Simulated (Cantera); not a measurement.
A closed system holds: 1 mol C, 1.8 mol H2O, 92 mol H2, 1.7 mol NH3, at 25.0 Pa.

Cantera equilibrium calculation (NASA polynomials, part measured and part estimated; ideal gas, pure solids and liquids). Candidate condensed phases: C, C6H6, C7H8, C8H18, H2O; 136 gas species. Equilibrium is a limit: real reactors are often held back by kinetics, nucleation or transport.

At 2527 °C, list the 4 most abundant gas species with their mole fractions, and the condensed phases.

H 0.952, H2 0.0339, CO 0.00529, N2 0.00449. Condensed: gas only.
